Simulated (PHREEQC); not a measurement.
Predominance of Ca at 25 °C: total Ca 1e-07 mol/kgw, in an inert sodium salt; pH is set by adding NaOH or an inert acid, and the ionic strength runs from 0.0010 to 0.32 mol/kgw over the map. No CO2 enters from the air. The second axis is log10 of total P in mol/kgw; Ca is present as Ca, under 0.21 atm of O2. Solids allowed: Portlandite, Hydroxyapatite. Others were left out.  Each point names the form that holds most of the Ca.

Model: ion-association model, wateq4f.dat, run in PHREEQC.

Question: Which form predominates at each of these points? (1) pH 8, log total P -1.62; (2) pH 9, log total P -1.2; (3) pH 2, log total P -3.7.

Answer: (1) CaHPO4 (aq); (2) CaPO4-; (3) Ca+2.

Phases and species missing from the database can't appear, and slow reactions may keep a real system off this map. H3PO4, which wateq4f.dat lacks, is added to it with the constant of phreeqc.dat.
